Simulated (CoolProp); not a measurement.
The fluid at 283 K and 0.0261 MPa is compressed adiabatically to 0.155 MPa with isentropic efficiency 1. The same conditions are run with several fluids, on thermodynamics alone (safety and materials aside).

Values from CoolProp's reference Helmholtz-energy equation of state of each fluid (propyne: Polt 1992; R21: Platzer 1990; R1123: Akasaka 2020; R115: Lemmon 2016; ammonia: Gao 2020). The equations of Platzer and Polt are older, rougher fits.

```csv
fluid,work (kJ/kg),final temperature (K),final density (kg/m³)
propyne,117,358.6,2.11
R21,45.4,359.4,5.46
R1123,56.6,348.9,4.43
R115,28.7,324.2,9.08
ammonia,303,422.2,0.755
```
